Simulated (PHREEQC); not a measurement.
NH3 is added in steps, without added water, to 1 kg of water holding 0.64 mol/kgw HF, 0.00023 mol/kgw KF and 0.016 mol/kgw (NH4)2SiF6, at 20 °C. O2 is buffered at 0.21 atm. No CO2 enters from the air. The run lets SiO2(a) precipitate or redissolve, and no other solid.

Base run: PHREEQC, ion-association model, wateq4f.dat. Each further column changes one thing. The table gives SiF6-2 (mol/kgw).

| NH3 added (mol) | base | diluted 100-fold with water | KF from 0.00023 to 0.0023 mol/kgw | KF from 0.00023 to 0.000115 mol/kgw | no solid may form |
|---|---|---|---|---|---|
| 0 | 0.0160 | ? | 0.0160 | 0.0160 | 0.0160 |
| 0.1875 | 0.0160 | 0 | 0.0160 | 0.0160 | 0.0160 |
| 0.375 | 0.0160 | 0 | 0.0160 | 0.0160 | 0.0160 |
| 0.625 | 0.0160 | 0 | 0.0160 | 0.0160 | 0.0160 |
| 0.8125 | 3.21e-9 | 0 | 3.26e-9 | 3.21e-9 | ? |
| 1 | 5.84e-11 | 0 | 5.94e-11 | 5.84e-11 | 5.47e-10 |
| 1.188 | 8.27e-12 | 0 | 8.42e-12 | 8.27e-12 | ? |
| 1.375 | 2.25e-12 | 0 | 2.29e-12 | 2.25e-12 | ? |
| 1.625 | 6.41e-13 | 0 | 6.52e-13 | 6.40e-13 | ? |
| 1.812 | 3.08e-13 | 0 | 3.13e-13 | 3.07e-13 | ? |
| 2 | 1.66e-13 | 0 | 1.69e-13 | 1.66e-13 | ? |

**Question.** What belongs in the gaps?

**Answer.** 
- 0, diluted 100-fold with water: 0.000160
- 0.8125, no solid may form: 3.50e-8
- 1.188, no solid may form: 6.80e-11
- 1.375, no solid may form: 1.65e-11
- 1.625, no solid may form: 4.10e-12
- 1.812, no solid may form: 1.80e-12
- 2, no solid may form: 8.99e-13

The ionic strength passes 0.7 mol/kgw, the rough limit of the ion-association models, in part of: base; KF from 0.00023 to 0.0023 mol/kgw; KF from 0.00023 to 0.000115 mol/kgw; no solid may form. wateq4f.dat counts part of the HF as a dimer, H2F2, which phreeqc.dat doesn't know; its constant is uncertain. SiF6-2 is the database's only silicon fluoride. In at least one series the solution becomes supersaturated in solids that the run did not let form, among them SiO2(a).
